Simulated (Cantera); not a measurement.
Source: NASA polynomial tables (part measured, part estimated), evaluated in Cantera. Values are per mole of reaction as written; species without (g) are pure solids or liquids, kept so even where they would boil at 1 bar.

4 Si₂N₂O = 2 Si₃N₄ + O₂(g) + 2 SiO(g)

| T (K) | ΔH° (kJ) | ΔS° (J/K) | ΔG° (kJ) | log10 K |
|---|---|---|---|---|
| 750 | ? | ? | ? | ? |
| 850 | 2068.9 | 618.4 | 1543.2 | -94.83 |
| 950 | 2063.7 | 612.6 | 1481.7 | -81.47 |
| 1050 | 2058.6 | 607.5 | 1420.7 | -70.67 |
| 1150 | 2053.8 | 603.1 | 1360.2 | -61.78 |
| 1250 | 2049.3 | 599.4 | 1300.0 | -54.32 |
| 1350 | 2045.0 | 596.1 | 1240.2 | -47.99 |
| 1450 | 2040.8 | 593.1 | 1180.8 | -42.54 |
| 1550 | 2036.6 | 590.3 | 1121.6 | -37.80 |
| 1650 | 2032.3 | 587.6 | 1062.7 | -33.64 |
| 1750 | ? | ? | ? | ? |

Problem. Fill in the missing entries.

Solution. 
- 750, ΔH° (kJ): 2075.0
- 750, ΔS° (J/K): 626.1
- 750, ΔG° (kJ): 1605.4
- 750, log10 K: -111.81
- 1750, ΔH° (kJ): 2027.8
- 1750, ΔS° (J/K): 584.9
- 1750, ΔG° (kJ): 1004.1
- 1750, log10 K: -29.97
